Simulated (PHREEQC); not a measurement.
**Spent oxide etchant (model solution)**

Consider water at 20 °C with 2.7 mmol/kgw HF, 0.21 mmol/kgw (NH4)2SiF6, 13 mmol/kgw H3PO4 and 1.4 mmol/kgw HCl. It is in equilibrium with CO2 at log p = -3.5 (atm). Otherwise closed; pH follows from the charge balance.

Model: ion-association model, phreeqc.dat, run in PHREEQC.

Task: Give the saturation index SI = log(IAP/K) of Chalcedony (SiO2), Quartz (SiO2), SiO2(a) (SiO2), before anything precipitates. Which could form?

Result: Chalcedony -0.72; Quartz -0.28; SiO2(a) -1.58. All of them are undersaturated. (pH 2.12.)

SiF6-2 is the database's only silicon fluoride.

A positive SI says that a solid can form, not how fast.
